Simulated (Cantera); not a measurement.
## Dilute partial oxidation

A perfectly stirred reactor is fed with C2H6 : O2 : N2 = 0.016 : 0.034 : 1 (molar parts), equivalence ratio 1.6, at 1.58 atm; it is held at 1248 K, and followed from long to short residence time.

Computed with Cantera and GRI-Mech 3.0 (53 species, 325 reactions). The temperature is held fixed by assumption; the heat of reaction is taken as removed at once.

```tsv
τ (s)	x C2H6	x O2	x CO	x NO	x H2O	x O	x H2
3.7	3.43e-5	0.000485	0.0159	1.21e-9	0.0260	1.30e-8	0.0143
0.73	7.94e-5	0.00109	0.0175	3.10e-9	0.0267	6.30e-8	0.0133
0.14	0.000202	0.00264	0.0187	6.16e-9	0.0264	2.70e-7	0.0123
0.028	0.000540	0.00627	0.0185	6.58e-9	0.0237	7.73e-7	0.0119
0.0054	0.00157	0.0132	0.0148	3.41e-9	0.0178	1.36e-6	0.0111
0.0011	0.00477	0.0230	0.00640	6.46e-10	0.00946	1.42e-6	0.00734
0.00021	0.0149	0.0323	1.82e-6	<1e-12	9.31e-5	4.87e-8	0.000162
```
x: mole fraction; the columns are a selection and need not sum to one.
